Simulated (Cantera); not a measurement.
Predominance diagram of Ca at 1452 °C against the partial pressures of O2 and Br2 (log10, bar). Cantera with NASA thermochemical tables; ideal gases at 1 bar, condensed phases pure. Candidates: Ca(l), CaBr2(l), CaO(s). Only these pure phases compete in this equilibrium. Not in the tables: oxide halides.

Problem. Which phase is stable at these pairs, and which metal-bearing vapour leads over it? (-8.6, -4.2); (-0.4, -10.2); (0, -5.1); (-3.8, -3.4); (1, -4.2); (-3.3, -1.7); (-3.3, -8.5)

Solution. 
| log p(O2) | log p(Br2) | phase | chief vapour | log p (bar) |
|---|---|---|---|---|
| -8.6 | -4.2 | CaBr2(l) | CaBr2 | -1.1 |
| -0.4 | -10.2 | CaO(s) | CaBr2 | -10.1 |
| 0 | -5.1 | CaO(s) | CaBr2 | -5.2 |
| -3.8 | -3.4 | CaO(s) | CaBr2 | -1.6 |
| 1 | -4.2 | CaO(s) | CaBr2 | -4.8 |
| -3.3 | -1.7 | CaBr2(l) | CaBr2 | -1.1 |
| -3.3 | -8.5 | CaO(s) | CaBr2 | -6.9 |
